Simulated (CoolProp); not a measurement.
The fluid at 430 K and 20.6 MPa flows at 0.98 m/s in a round tube of 100 mm bore and 15 µm roughness, fully developed (64/Re and Nu = 3.66 if laminar; Colebrook and Gnielinski if turbulent). The same conditions are run with several fluids, on thermodynamics alone (safety and materials aside).

Computed with CoolProp (reference Helmholtz-energy equation of state of each fluid (CH2F2 (R32): Tillner-Roth 1997; oxygen: Schmidt 1985; R404A: Lemmon 2003; R152A: Outcalt 1996; CHF3 (R23): Penoncello 2003)). Blends and air are pseudo-pure fits.

Rank CH2F2 (R32), oxygen, R404A, R152A, CHF3 (R23) by Reynolds number, highest first.

CHF3 (R23) (1290000), CH2F2 (R32) (1160000), R404A (1070000), R152A (885000), oxygen (556000)

```
fluid        Darcy friction factor  pressure drop (Pa/m)  heat-transfer coefficient (W/(m² K))  mass flow (kg/h)
-----------  ---------------------  --------------------  ------------------------------------  ----------------
CH2F2 (R32)                 0.0140                  36.7                                  1830             15200
oxygen                      0.0148                  12.6                                   375              4910
R404A                       0.0140                  51.2                                  1570             21000
R152A                       0.0142                  45.3                                  1820             18400
CHF3 (R23)                  0.0139                  34.4                                  1190             14300
```

Above 300 K oxygen's equation is extrapolated.

Transport values come from each fluid's own correlations; those of CH2F2 (R32), R152A are estimates that may be off by 10 % or more.
